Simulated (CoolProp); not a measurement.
A simple Rankine cycle with R1234ze(Z): condensing at 304.15 K, boiler at 0.827 MPa, turbine inlet 366.6 K, turbine efficiency 0.6, pump efficiency 0.7, no recuperator. Each further row changes one setting.

Values from CoolProp's reference Helmholtz-energy equation of state, Akasaka 2019.

| case | thermal efficiency (%) | net work (kJ/kg) | heat in (kJ/kg) | turbine exit temperature (K) | volume ratio over the turbine |
|---|---|---|---|---|---|
| as stated | 6.9 | 17.2 | 248 | 334.8 | 3.94 |
| turbine inlet 386.6 K | 6.9 | 18.7 | 270 | 356.3 | 3.87 |
| condensing temperature 296.15 K | 8.0 | 20.7 | 258 | 329.5 | 5.15 |
| boiler pressure 0.579 MPa | 5.3 | 13.4 | 254 | 344.9 | 2.68 |
| turbine efficiency 0.5 | 5.7 | 14.2 | 248 | 337.9 | 3.98 |
